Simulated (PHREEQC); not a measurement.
Predominance of Cu at 25 °C: total Cu 1e-05 mol/kgw, in an inert sodium salt; pH is set by adding NaOH or an inert acid, and the ionic strength runs from 0.10 to 0.24 mol/kgw over the map. No CO2 enters from the air. The second axis is pe, inside the stability field of water, with full redox equilibrium. Only these solids could form: Tenorite, CuMetal, Cuprite.  Each point names the form that holds most of the Cu.

Equilibrium calculation in PHREEQC: ion-association model, wateq4f.dat.

**Question.** At pe = 8, how does the predominant form change with pH (grid from 1 to 12, step 1)?

**Answer.** Cu+2 at pH 1 to 6; Tenorite (solid) at pH 7 to 12.

Phases and species missing from the database can't appear, and slow reactions may keep a real system off this map.
